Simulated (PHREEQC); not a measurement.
Consider water at 25 °C with 9.8e-05 mol/kgw Na2SiF6. Closed to the air; pH follows from the charge balance.

Computed with PHREEQC (ion-association model, phreeqc.dat).

Q: Give the saturation index SI = log(IAP/K) of Chalcedony (SiO2), SiO2(a) (SiO2), Quartz (SiO2), before anything precipitates. Which could form?

A: Chalcedony -0.46; SiO2(a) -1.30; Quartz -0.03. All of them are undersaturated. (pH 3.63.)

SiF6-2 is the database's only silicon fluoride.

A positive SI says that a solid can form, not how fast.
